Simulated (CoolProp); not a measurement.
The fluid at 389.99 K and 0.0056 MPa is throttled through a valve to 0.0027 MPa with no heat exchange. The same conditions are run with several fluids, on thermodynamics alone (safety and materials aside).

The numbers come from the reference Helmholtz-energy equation of state of each fluid (decamethyltetrasiloxane (MD2M): Thol 2017; isohexane: Lemmon 2006; p-xylene: Zhou 2012; R1234ze(E): Thol 2016; acetone: Lemmon 2006) in CoolProp.

```
fluid                           temperature change (K)  final density (kg/m³)
------------------------------  ----------------------  ---------------------
decamethyltetrasiloxane (MD2M)                    -0.1                  0.260
isohexane                                         -0.0                 0.0718
p-xylene                                          -0.1                 0.0886
R1234ze(E)                                        -0.0                 0.0950
acetone                                           -0.1                 0.0484
```
